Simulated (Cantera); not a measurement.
Source: NASA polynomial tables (part measured, part estimated), evaluated in Cantera. Values are per mole of reaction as written; species without (g) are pure solids or liquids, kept so even where they would boil at 1 bar.

Question: Between 300 and 1523 K, where is each reaction favourable under standard conditions?
- 3 O₂(g) + 2 Si₃N₄ ⇌ 6 SiO(g) + 4 N₂(g)
- 2 NO(g) + 4 Si + 2 NF₃(g) ⇌ 2 Si₂N₂O + 3 F₂(g)

Answer: 
- 3 O₂(g) + 2 Si₃N₄ ⇌ 6 SiO(g) + 4 N₂(g): ΔG° is 529 kJ at 300 K and -893 kJ at 1523 K; it changes sign between 723 and 923 K. ΔH° is 810 kJ and ΔS° 1119 J/K at 1523 K.
- 2 NO(g) + 4 Si + 2 NF₃(g) ⇌ 2 Si₂N₂O + 3 F₂(g): ΔG° is -1719 kJ at 300 K and -1339 kJ at 1523 K; it stays negative (K > 1). ΔH° is -1799 kJ and ΔS° -302 J/K at 1523 K.
